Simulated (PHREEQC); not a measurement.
0.29 mol of Pyrite (FeS2) reacts with 1 kg of water holding 0.00078 mol/kgw HCl at 25 °C by the database's rate law, with log area 0.2 (m² per mol), exponents 0.67, 0.5 (O2) and -0.11 (H+). O2 is buffered at 0.21 atm. The system is closed to CO2. Solids allowed: Fe(OH)3(a). Others were left out.

Computed with PHREEQC (ion-association model, phreeqc.dat).

```
time (s)          pH  dissolved Fe (mol/kgw)  dissolved S (mol/kgw)
--------  ----------  ----------------------  ---------------------
125000          3.11                 1.33e-5                2.66e-5
250000    (withheld)                 2.66e-5                5.31e-5
375000          3.08                 3.98e-5                7.96e-5
500000          3.07                 5.30e-5               0.000106
625000    (withheld)                 6.61e-5               0.000132
750000    (withheld)                 7.92e-5               0.000158
875000          3.04                 9.22e-5               0.000184
1000000   (withheld)                0.000105               0.000211
1120000   (withheld)                0.000118               0.000237
1250000   (withheld)                0.000131               0.000262
1380000         3.00                0.000144               0.000288
1500000         3.00                0.000157               0.000314
1620000         2.99                0.000170               0.000340
1750000         2.98                0.000183               0.000366
1880000         2.98                0.000196               0.000391
2000000         2.97                0.000208               0.000417
```

**Question.** Complete the blanks.

**Answer.** 
- 250000, pH: 3.09
- 625000, pH: 3.06
- 750000, pH: 3.05
- 1000000, pH: 3.03
- 1120000, pH: 3.02
- 1250000, pH: 3.01
